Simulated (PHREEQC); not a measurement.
Model water analysis in mmol/kgw, 25 °C, pH 6.25, pe 8.8:

```json
[
 {"constituent": "Na", "mmol/kgw": "0.00208"},
 {"constituent": "K", "mmol/kgw": "0.044"},
 {"constituent": "Ca", "mmol/kgw": "0.0192"},
 {"constituent": "Mg", "mmol/kgw": "0.0184"},
 {"constituent": "Cl", "mmol/kgw": "0.103"},
 {"constituent": "S(6)", "mmol/kgw": "0.00427"},
 {"constituent": "Alkalinity (meq/kgw)", "mmol/kgw": "0.0118"},
 {"constituent": "Sr", "mmol/kgw": "0.00038"},
 {"constituent": "Ni", "mmol/kgw": "7.94e-05"},
 {"constituent": "Ba", "mmol/kgw": "0.000833"},
 {"constituent": "Br", "mmol/kgw": "0.000246"}
]
```

Valence states are taken as typed.

The numbers come from PHREEQC with the ion-association model, wateq4f.dat.

```tsv
quantity	before	after
CO2 (mol/kgw)	1.54e-5	3.21e-5
HCO3- (mol/kgw)	1.23e-5	1.29e-5
MgSO4 (mol/kgw)	1.62e-8	1.62e-8
CaSO4 (mol/kgw)	1.44e-8	1.44e-8
CaHCO3+ (mol/kgw)	2.85e-9	2.98e-9
MgHCO3+ (mol/kgw)	2.50e-9	2.62e-9
SI of Barite (BaSO4)	-1.53	-1.53
SI of Celestite (SrSO4)	-5.21	-5.21
```

Q: Which change was made?
(A) temperature from 25 to 30 °C at the same typed pH
(B) pH from 6.25 to 5.95 at the same alkalinity
(C) all concentrations times 4 at the same typed pH
(D) Ni from 7.94e-05 to 3.97e-05 mmol/kgw

A: B, pH from 6.25 to 5.95 at the same alkalinity

This is a speciation only: nothing precipitates in the calculation.
